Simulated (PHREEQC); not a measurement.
PHREEQC input (ion-association model, phreeqc.dat):

```
SOLUTION 1
  temp 25
  units mol/kgw
  pH 7 charge
  K 0.2718
  C(4) 0.163
END
```

Output (species under 1e-12 mol/kgw left out):

```
Initial solution 1.

-----------------------------Solution composition------------------------------

	Elements           Molality       Moles

	C(4)              1.630e-01   1.630e-01
	K                 2.718e-01   2.718e-01

----------------------------Description of solution----------------------------

                                       pH  =  10.178      Charge balance
                                       pe  =   4.000
    Specific Conductance (µS/cm,  25°C)  = 24996
                        Density (g/cm³)  =   1.01373
                               Volume (L)  =   1.00665
                        Activity of water  =   0.993
                 Ionic strength (mol/kgw)  =   3.804e-01
                       Mass of water (kg)  =   1.000e+00
                 Total alkalinity (eq/kg)  =   2.718e-01
                       Total CO2 (mol/kg)  =   1.630e-01
                       Temperature (°C)  =  25.00
                  Electrical balance (eq)  =  -1.330e-15
 Percent error, 100*(Cat-|An|)/(Cat+|An|)  =  -0.00
                               Iterations  =   9
                                  Total H  = 1.110671e+02
                                  Total O  = 5.599544e+01

----------------------------Distribution of species----------------------------

                                               Log       Log       Log    mole V
   Species          Molality    Activity  Molality  Activity     Gamma  cm³/mol

   OH-             2.313e-04   1.514e-04    -3.636    -3.820    -0.184     -3.14
   H+              8.575e-11   6.635e-11   -10.067   -10.178    -0.111      0.00
   H2O             5.551e+01   9.926e-01     1.744    -0.003     0.000     18.07
C(4)          1.630e-01
   CO3-2           1.086e-01   2.722e-02    -0.964    -1.565    -0.601     -2.88
   HCO3-           5.442e-02   3.851e-02    -1.264    -1.414    -0.150     26.11
   CO2             5.302e-06   5.787e-06    -5.276    -5.238     0.038     34.43
K             2.718e-01
   K+              2.718e-01   1.803e-01    -0.566    -0.744    -0.178      9.48

------------------------------Saturation indices-------------------------------

  Phase               SI** log IAP   log K(298 K,   1 atm)

  CO2(g)           -3.77     -5.24   -1.47  CO2
  H2(g)           -28.41    -31.51   -3.10  H2
  H2O(g)           -1.51     -0.00    1.50  H2O
  O2(g)           -26.48    -29.37   -2.89  O2

**For a gas, SI = log10(fugacity). Fugacity = pressure * phi / 1 atm.
  For ideal gases, phi = 1.
```

Precipitation was switched off in this run. Complexes and solids missing from the database can't appear. Rows of some solids may be left out of the saturation table. The pe isn't typed and stays at its default of 4, so the indices of metals, sulfur and redox gases mean little.
